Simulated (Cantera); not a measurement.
Cantera run:

```python
import numpy as np
import cantera as ct

gas_names = [...]  # 151 gases of nasa_gas.yaml made of C, H, N, O, Si
cond_names = """
    C(gr) C6H6(L) C7H8(L) C8H18(L),n-octa H2O(s) H2O(L) Si(cr) Si(L) SiC(b) SiO2(Lqz) SiO2(hqz) SiO2(L)
    Si2N2O(s) Si3N4(a)
""".split()


# ... load() reads the species with a 1 bar reference pressure and builds the phases ...
atoms = {
    'TEOS': {'Si': 1, 'C': 8, 'H': 20, 'O': 4},
    'O3': {'O': 3},
    'N2': {'N': 2},
}
top_T = {'C(gr)': 4500, 'SiC(b)': 3050, 'Si2N2O(s)': 2100, 'Si3N4(a)': 2400}  # K; cautious upper limits of use, not melting points


# ... equilibrate(T, P, feed) seeds the gas with the atoms and calls Mixture.equilibrate('TP', solver="vcs", rtol=1e-11, max_steps=5000) ...
results = []
feed = {'TEOS': 1, 'O3': 0.18, 'N2': 3.2}  # mol
for P in [5, 17, 59, 210, 710, 2400, 8400, 29000, 100000]:
    for T in [648, 698, 748, 798, 848, 898, 948, 998, 1048, 1098, 1148, 1198, 1248]:
        mix = equilibrate(T, P, feed)
        results.append((T, P, feed, dict(zip(mix.species_names, mix.species_moles))))

for T, P, feed, n in results:
    print(f"{T:7g} {P:10.4g}  " + (" + ".join(c for c in cond_names if n.get(c, 0) > 1e-12) or "gas only"))
```

It prints:

```
    648          5  C(gr) + SiO2(Lqz)
    698          5  C(gr) + SiO2(Lqz)
    748          5  C(gr) + SiO2(Lqz)
    798          5  C(gr) + SiO2(Lqz)
    848          5  C(gr) + SiO2(hqz)
    898          5  C(gr) + SiO2(hqz)
    948          5  C(gr) + SiO2(hqz)
    998          5  C(gr) + SiO2(hqz)
   1048          5  C(gr) + Si2N2O(s)
   1098          5  C(gr) + Si2N2O(s)
   1148          5  C(gr) + Si2N2O(s)
   1198          5  C(gr) + Si2N2O(s)
   1248          5  C(gr) + Si2N2O(s)
    648         17  C(gr) + SiO2(Lqz)
    698         17  C(gr) + SiO2(Lqz)
    748         17  C(gr) + SiO2(Lqz)
    798         17  C(gr) + SiO2(Lqz)
    848         17  C(gr) + SiO2(hqz)
    898         17  C(gr) + SiO2(hqz)
    948         17  C(gr) + SiO2(hqz)
    998         17  C(gr) + SiO2(hqz)
   1048         17  C(gr) + SiO2(hqz) + Si2N2O(s)
   1098         17  C(gr) + Si2N2O(s)
   1148         17  C(gr) + Si2N2O(s)
   1198         17  C(gr) + Si2N2O(s)
   1248         17  C(gr) + Si2N2O(s)
    648         59  C(gr) + SiO2(Lqz)
    698         59  C(gr) + SiO2(Lqz)
    748         59  C(gr) + SiO2(Lqz)
    798         59  C(gr) + SiO2(Lqz)
    848         59  C(gr) + SiO2(hqz)
    898         59  C(gr) + SiO2(hqz)
    948         59  C(gr) + SiO2(hqz)
    998         59  C(gr) + SiO2(hqz)
   1048         59  C(gr) + SiO2(hqz)
   1098         59  C(gr) + SiO2(hqz) + Si2N2O(s)
   1148         59  C(gr) + Si2N2O(s)
   1198         59  C(gr) + Si2N2O(s)
   1248         59  C(gr) + Si2N2O(s)
    648        210  C(gr) + SiO2(Lqz)
    698        210  C(gr) + SiO2(Lqz)
    748        210  C(gr) + SiO2(Lqz)
    798        210  C(gr) + SiO2(Lqz)
    848        210  C(gr) + SiO2(hqz)
    898        210  C(gr) + SiO2(hqz)
    948        210  C(gr) + SiO2(hqz)
    998        210  C(gr) + SiO2(hqz)
   1048        210  C(gr) + SiO2(hqz)
   1098        210  C(gr) + SiO2(hqz)
   1148        210  C(gr) + SiO2(hqz) + Si2N2O(s)
   1198        210  C(gr) + Si2N2O(s)
   1248        210  C(gr) + Si2N2O(s)
    648        710  C(gr) + SiO2(Lqz)
    698        710  C(gr) + SiO2(Lqz)
    748        710  C(gr) + SiO2(Lqz)
    798        710  C(gr) + SiO2(Lqz)
    848        710  C(gr) + SiO2(hqz)
    898        710  C(gr) + SiO2(hqz)
    948        710  C(gr) + SiO2(hqz)
    998        710  C(gr) + SiO2(hqz)
   1048        710  C(gr) + SiO2(hqz)
   1098        710  C(gr) + SiO2(hqz)
   1148        710  C(gr) + SiO2(hqz)
   1198        710  C(gr) + SiO2(hqz) + Si2N2O(s)
   1248        710  C(gr) + Si2N2O(s)
    648       2400  C(gr) + SiO2(Lqz)
    698       2400  C(gr) + SiO2(Lqz)
    748       2400  C(gr) + SiO2(Lqz)
    798       2400  C(gr) + SiO2(Lqz)
    848       2400  C(gr) + SiO2(hqz)
    898       2400  C(gr) + SiO2(hqz)
    948       2400  C(gr) + SiO2(hqz)
    998       2400  C(gr) + SiO2(hqz)
   1048       2400  C(gr) + SiO2(hqz)
   1098       2400  C(gr) + SiO2(hqz)
   1148       2400  C(gr) + SiO2(hqz)
   1198       2400  C(gr) + SiO2(hqz)
   1248       2400  C(gr) + SiO2(hqz) + Si2N2O(s)
    648       8400  C(gr) + SiO2(Lqz)
    698       8400  C(gr) + SiO2(Lqz)
    748       8400  C(gr) + SiO2(Lqz)
    798       8400  C(gr) + SiO2(Lqz)
    848       8400  C(gr) + SiO2(hqz)
    898       8400  C(gr) + SiO2(hqz)
    948       8400  C(gr) + SiO2(hqz)
    998       8400  C(gr) + SiO2(hqz)
   1048       8400  C(gr) + SiO2(hqz)
   1098       8400  C(gr) + SiO2(hqz)
   1148       8400  C(gr) + SiO2(hqz)
   1198       8400  C(gr) + SiO2(hqz)
   1248       8400  C(gr) + SiO2(hqz)
    648    2.9e+04  C(gr) + SiO2(Lqz)
    698    2.9e+04  C(gr) + SiO2(Lqz)
    748    2.9e+04  C(gr) + SiO2(Lqz)
    798    2.9e+04  C(gr) + SiO2(Lqz)
    848    2.9e+04  C(gr) + SiO2(hqz)
    898    2.9e+04  C(gr) + SiO2(hqz)
    948    2.9e+04  C(gr) + SiO2(hqz)
    998    2.9e+04  C(gr) + SiO2(hqz)
   1048    2.9e+04  C(gr) + SiO2(hqz)
   1098    2.9e+04  C(gr) + SiO2(hqz)
   1148    2.9e+04  C(gr) + SiO2(hqz)
   1198    2.9e+04  C(gr) + SiO2(hqz)
   1248    2.9e+04  C(gr) + SiO2(hqz)
    648      1e+05  C(gr) + SiO2(Lqz)
    698      1e+05  C(gr) + SiO2(Lqz)
    748      1e+05  C(gr) + SiO2(Lqz)
    798      1e+05  C(gr) + SiO2(Lqz)
    848      1e+05  C(gr) + SiO2(hqz)
    898      1e+05  C(gr) + SiO2(hqz)
    948      1e+05  C(gr) + SiO2(hqz)
    998      1e+05  C(gr) + SiO2(hqz)
   1048      1e+05  C(gr) + SiO2(hqz)
   1098      1e+05  C(gr) + SiO2(hqz)
   1148      1e+05  C(gr) + SiO2(hqz)
   1198      1e+05  C(gr) + SiO2(hqz)
   1248      1e+05  C(gr) + SiO2(hqz)
```

These are equilibrium values from Cantera (NASA tables, ideal gas, pure condensed phases), not measurements of a reactor. The feed counts by its element totals alone. N2 is the only nitrogen source here; it is nearly inert below about 1500 K, so the nitride shown seldom forms there in practice. Mutual solubility and eutectic melting of coexisting phases are not modelled. The tables hold silica as quartz up to 1696 K and as liquid above; real silica turns to tridymite and cristobalite and melts near 1996 K.
